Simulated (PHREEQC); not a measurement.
Part of a PHREEQC output (ion-association model, phreeqc.dat) (species under 1e-09 mol/kgw left out):

```
Initial solution 1.

-----------------------------Solution composition------------------------------

	Elements           Molality       Moles

	Ca                3.314e-03   3.314e-03
	Cl                9.876e-03   9.876e-03
	K                 9.057e-04   9.057e-04
	Li                1.156e-05   1.156e-05
	Mg                4.594e-03   4.594e-03
	N(5)              7.383e-05   7.383e-05
	Na                7.352e-02   7.352e-02
	Pb                2.205e-05   2.205e-05
	S(6)              3.949e-02   3.949e-02
	Si                2.763e-05   2.763e-05

----------------------------Description of solution----------------------------

                                       pH  =   3.360
                                       pe  =   9.100
    Specific Conductance (µS/cm,  75°C)  = 16697
                        Density (g/cm³)  =   0.98003
                               Volume (L)  =   1.02663
                        Activity of water  =   0.998
                 Ionic strength (mol/kgw)  =   1.069e-01
                       Mass of water (kg)  =   1.000e+00
                 Total alkalinity (eq/kg)  =  -2.437e-03
                       Temperature (°C)  =  75.00
                  Electrical balance (eq)  =   3.816e-03
 Percent error, 100*(Cat-|An|)/(Cat+|An|)  =   2.54
                               Iterations  =   8
                                  Total H  = 1.110150e+02
                                  Total O  = 5.566449e+01

----------------------------Distribution of species----------------------------

                                               Log       Log       Log    mole V
   Species          Molality    Activity  Molality  Activity     Gamma  cm³/mol

   H+              5.403e-04   4.365e-04    -3.267    -3.360    -0.093      0.00
   H2O             5.551e+01   9.979e-01     1.744    -0.001     0.000     18.48
Ca            3.314e-03
   Ca+2            1.847e-03   6.431e-04    -2.734    -3.192    -0.458    -17.62
   CaSO4           1.452e-03   1.488e-03    -2.838    -2.827     0.011      8.59
   CaHSO4+         1.455e-05   1.101e-05    -4.837    -4.958    -0.121     (0)
Cl            9.876e-03
   Cl-             9.873e-03   7.320e-03    -2.006    -2.136    -0.130     18.01
   PbCl+           2.419e-06   1.831e-06    -5.616    -5.737    -0.121      9.19
   PbCl2           9.312e-09   9.544e-09    -8.031    -8.020     0.011     37.36
K             9.057e-04
   K+              7.980e-04   5.895e-04    -3.098    -3.230    -0.132     10.22
   KSO4-           1.077e-04   8.252e-05    -3.968    -4.083    -0.116     34.44
Li            1.156e-05
   Li+             1.109e-05   8.588e-06    -4.955    -5.066    -0.111     -2.08
   LiSO4-          4.653e-07   3.538e-07    -6.332    -6.451    -0.119     (0)
Mg            4.594e-03
   MgSO4           3.231e-03   3.312e-03    -2.491    -2.480     0.011      6.94
   Mg+2            1.363e-03   4.968e-04    -2.866    -3.304    -0.438    -22.79
N(5)          7.383e-05
   NO3-            7.383e-05   5.365e-05    -4.132    -4.270    -0.139     32.40
   PbNO3+          2.278e-09   1.724e-09    -8.642    -8.763    -0.121     (0)
Na            7.352e-02
   Na+             6.925e-02   5.271e-02    -1.160    -1.278    -0.119      0.38
   NaSO4-          4.270e-03   3.271e-03    -2.370    -2.485    -0.116     12.86
Pb            2.205e-05
   PbSO4           1.125e-05   1.153e-05    -4.949    -4.938     0.011     (0)
   Pb+2            6.622e-06   2.173e-06    -5.179    -5.663    -0.484    -15.50
   PbCl+           2.419e-06   1.831e-06    -5.616    -5.737    -0.121      9.19
   Pb(SO4)2-2      1.741e-06   5.713e-07    -5.759    -6.243    -0.484     (0)
   PbCl2           9.312e-09   9.544e-09    -8.031    -8.020     0.011     37.36
   PbNO3+          2.278e-09   1.724e-09    -8.642    -8.763    -0.121     (0)
S(6)          3.949e-02
   SO4-2           2.851e-02   9.438e-03    -1.545    -2.025    -0.480     17.13
   NaSO4-          4.270e-03   3.271e-03    -2.370    -2.485    -0.116     12.86
   MgSO4           3.231e-03   3.312e-03    -2.491    -2.480     0.011      6.94
   HSO4-           1.882e-03   1.424e-03    -2.725    -2.846    -0.121     41.77
   CaSO4           1.452e-03   1.488e-03    -2.838    -2.827     0.011      8.59
   KSO4-           1.077e-04   8.252e-05    -3.968    -4.083    -0.116     34.44
   CaHSO4+         1.455e-05   1.101e-05    -4.837    -4.958    -0.121     (0)
   PbSO4           1.125e-05   1.153e-05    -4.949    -4.938     0.011     (0)
   Pb(SO4)2-2      1.741e-06   5.713e-07    -5.759    -6.243    -0.484     (0)
   LiSO4-          4.653e-07   3.538e-07    -6.332    -6.451    -0.119     (0)
Si            2.763e-05
   H4SiO4          2.763e-05   2.832e-05    -4.559    -4.548     0.011     49.53

------------------------------Saturation indices-------------------------------

  Phase               SI** log IAP   log K(348 K,   1 atm)

  Anglesite        -0.12     -7.69   -7.56  PbSO4
  Chalcedony       -1.49     -4.55   -3.05  SiO2
  Chrysotile      -25.71      1.15   26.86  Mg3Si2O5(OH)4
  Gypsum           -0.50     -5.22   -4.72  CaSO4:2H2O
  H2(g)           -25.12    -28.26   -3.13  H2
  H2O(g)           -0.42     -0.00    0.42  H2O
  Halite           -5.02     -3.41    1.60  NaCl
  O2(g)           -18.95    -22.05   -3.10  O2
  Pb(OH)2          -5.62      1.06    6.68  Pb(OH)2
  Quartz           -1.20     -4.55   -3.35  SiO2
  Sepiolite       -21.44     -6.81   14.63  Mg2Si3O7.5OH:3H2O
  Sepiolite(d)    -25.47     -6.81   18.66  Mg2Si3O7.5OH:3H2O
  SiO2(a)          -2.19     -4.55   -2.36  SiO2
  Sylvite          -6.48     -5.37    1.11  KCl
  Talc            -24.46     -7.94   16.52  Mg3Si4O10(OH)2

**For a gas, SI = log10(fugacity). Fugacity = pressure * phi / 1 atm.
  For ideal gases, phi = 1.
```

Task: What share of the K does its main species hold, and what mean charge does dissolved K carry?

Result: K+ holds 88 % of the K; over all its species the charge per K is 0.76.

This is a speciation only: nothing precipitates in the calculation. Constants without temperature data keep their 25 °C values here. Rows of some solids may be left out of the saturation table. Solids whose constants lack an enthalpy keep their 25 °C log K in the table.
